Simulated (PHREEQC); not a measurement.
Part of a PHREEQC output (ion-association model, phreeqc.dat) (species under 1e-09 mol/kgw left out):

```
Initial solution 1.

-----------------------------Solution composition------------------------------

	Elements           Molality       Moles

	F                 1.738e-01   1.738e-01
	N(-3)             5.180e-02   5.180e-02
	P                 2.700e-02   2.700e-02
	Si                2.500e-02   2.500e-02

----------------------------Description of solution----------------------------

                                       pH  =   2.114      Charge balance
                                       pe  =   4.000
    Specific Conductance (µS/cm,  89°C)  = 16888
                        Density (g/cm³)  =   0.99181
                               Volume (L)  =   1.01600
                        Activity of water  =   0.998
                 Ionic strength (mol/kgw)  =   8.510e-02
                       Mass of water (kg)  =   1.000e+00
                 Total alkalinity (eq/kg)  =  -1.490e-01
                       Temperature (°C)  =  89.00
                           Pressure (atm)  = 500.00
                  Electrical balance (eq)  =   3.725e-10
 Percent error, 100*(Cat-|An|)/(Cat+|An|)  =   0.00
                               Iterations  =  12
                                  Total H  = 1.113314e+02
                                  Total O  = 5.561860e+01

----------------------------Distribution of species----------------------------

                                               Log       Log       Log    mole V
   Species          Molality    Activity  Molality  Activity     Gamma  cm³/mol

   H+              9.397e-03   7.685e-03    -2.027    -2.114    -0.087      0.00
   H2O             5.551e+01   9.976e-01     1.744    -0.001     0.000     18.24
F             1.738e-01
   HF              2.890e-02   2.947e-02    -1.539    -1.531     0.009     14.38
   SiF6-2          2.390e-02   8.645e-03    -1.622    -2.063    -0.442     41.81
   F-              1.232e-03   9.290e-04    -2.909    -3.032    -0.123     -1.44
   HF2-            1.257e-04   9.685e-05    -3.901    -4.014    -0.113     22.49
N(-3)         5.180e-02
   NH4+            5.180e-02   3.820e-02    -1.286    -1.418    -0.132     18.58
   NH3             1.002e-07   1.022e-07    -6.999    -6.991     0.009     24.78
P             2.700e-02
   H3PO4           1.497e-02   1.526e-02    -1.825    -1.816     0.009     46.61
   H2PO4-          1.203e-02   9.391e-03    -1.920    -2.027    -0.108     30.78
   HPO4-2          4.302e-07   1.556e-07    -6.366    -6.808    -0.442      5.59
Si            2.500e-02
   SiF6-2          2.390e-02   8.645e-03    -1.622    -2.063    -0.442     41.81
   H4SiO4          1.096e-03   1.118e-03    -2.960    -2.951     0.009     49.28

------------------------------Saturation indices-------------------------------

  Phase               SI** log IAP   log K(362 K, 500 atm)

  Chalcedony       -0.08     -2.95   -2.86  SiO2
  H2(g)           -12.49    -15.81   -3.32  H2
  H2O(g)           -0.05     -0.00    0.05  H2O
  NH3(g)           -7.55     -6.99    0.56  NH3
  O2(g)           -40.79    -44.13   -3.35  O2
  Quartz            0.18     -2.95   -3.13  SiO2
  SiO2(a)          -0.58     -2.95   -2.37  SiO2

**For a gas, SI = log10(fugacity). Fugacity = pressure * phi / 1 atm.
  For ideal gases, phi = 1.
```

Problem. What share of the P does its main species hold, and what mean charge does dissolved P carry?

Solution. H3PO4 holds 55 % of the P; over all its species the charge per P is -0.45.

Precipitation was switched off in this run. Examples of supersaturated solids here: Quartz (slow to form). Others may be too. Under pressure, the constants of complexes without a molar volume in the database are unreliable. Away from 25 °C the constants follow the database's enthalpies or fits; those with neither stay at their 25 °C values. SiF6-2 is the database's only silicon fluoride. Rows of some solids may be left out of the saturation table. The pe isn't typed and stays at its default of 4, so the indices of metals, sulfur and redox gases mean little. The printed conductance leaves out ions that have no diffusion coefficient in the database. Solids whose constants lack an enthalpy keep their 25 °C log K in the table. Solids without a molar volume get a wrong pressure term in the table.
